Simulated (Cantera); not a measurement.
## Formation from one mole of O2

Source: NASA polynomial tables (part measured, part estimated), evaluated in Cantera. Values are per mole of reaction as written; species without (g) are pure solids or liquids, kept so even where they would boil at 1 bar.

2 Pb + O2(g) = 2 PbO(g)

```tsv
T (K)	ΔH° (kJ)	ΔS° (J/K)	ΔG° (kJ)	log10 K	condensed phases
300	140.6	145.2	97.0	-16.89	Pb(s)
523	136.6	135.4	65.8	-6.57	Pb(s)
723	122.9	112.8	41.4	-2.99	Pb(l)
923	118.8	107.8	19.3	-1.09	Pb(l)
1123	114.9	104.0	-1.8	0.09	Pb(l)
1323	111.2	100.9	-22.3	0.88	Pb(l)
1523	107.5	98.3	-42.2	1.45	Pb(l)
1723	103.8	96.0	-61.7	1.87	Pb(l)
1923	100.1	94.0	-80.7	2.19	Pb(l)
2123	96.2	92.1	-99.3	2.44	Pb(l)
2323	92.1	90.2	-117.5	2.64	Pb(l)
2523	87.9	88.5	-135.4	2.80	Pb(l)
```

1.333 Al + O2(g) = 0.6667 Al2O3

```tsv
T (K)	ΔH° (kJ)	ΔS° (J/K)	ΔG° (kJ)	log10 K	condensed phases
300	-1117.2	-209.0	-1054.5	183.59	Al(s), Al2O3(s)
523	-1117.3	-209.7	-1007.6	100.64	Al(s), Al2O3(s)
723	-1116.2	-207.9	-965.9	69.78	Al(s), Al2O3(s)
923	-1115.3	-206.8	-924.5	52.32	Al(s), Al2O3(s)
1123	-1128.3	-220.9	-880.3	40.95	Al(l), Al2O3(s)
1323	-1126.8	-219.6	-836.3	33.02	Al(l), Al2O3(s)
1523	-1125.0	-218.3	-792.5	27.18	Al(l), Al2O3(s)
1723	-1123.0	-217.1	-748.9	22.70	Al(l), Al2O3(s)
1923	-1120.9	-216.0	-705.6	19.17	Al(l), Al2O3(s)
2123	-1118.8	-214.9	-662.5	16.30	Al(l), Al2O3(s)
2323	-1116.5	-213.9	-619.7	13.93	Al(l), Al2O3(s)
2523	-1033.1	-178.2	-583.5	12.08	Al(l), Al2O3(l)
```

4 Al + O2(g) = 2 Al2O(g)

```tsv
T (K)	ΔH° (kJ)	ΔS° (J/K)	ΔG° (kJ)	log10 K	condensed phases
300	-290.4	186.2	-346.3	60.29	Al(s)
523	-295.7	173.1	-386.2	38.57	Al(s)
723	-301.4	164.0	-419.9	30.34	Al(s)
923	-309.4	154.2	-451.8	25.57	Al(s)
1123	-360.4	100.3	-473.1	22.00	Al(l)
1323	-368.5	93.7	-492.5	19.44	Al(l)
1523	-376.6	88.0	-510.6	17.51	Al(l)
1723	-384.7	83.0	-527.7	16.00	Al(l)
1923	-392.8	78.6	-543.9	14.77	Al(l)
2123	-401.0	74.5	-559.2	13.76	Al(l)
2323	-409.3	70.8	-573.7	12.90	Al(l)
2523	-417.6	67.4	-587.5	12.16	Al(l)
```

Nb + O2(g) = NbO2(g)

```csv
T (K),ΔH° (kJ),ΔS° (J/K),ΔG° (kJ),log10 K
300,-200.0,31.2,-209.4,36.46
523,-201.8,26.7,-215.8,21.55
723,-203.0,24.7,-220.9,15.96
923,-204.3,23.1,-225.7,12.77
1123,-205.8,21.7,-230.1,10.70
1323,-207.4,20.4,-234.4,9.25
1523,-209.2,19.1,-238.3,8.17
1723,-211.3,17.8,-242.0,7.34
1923,-213.8,16.5,-245.4,6.67
2123,-216.5,15.1,-248.6,6.12
2323,-219.7,13.7,-251.4,5.65
2523,-223.5,12.1,-254.0,5.26
```
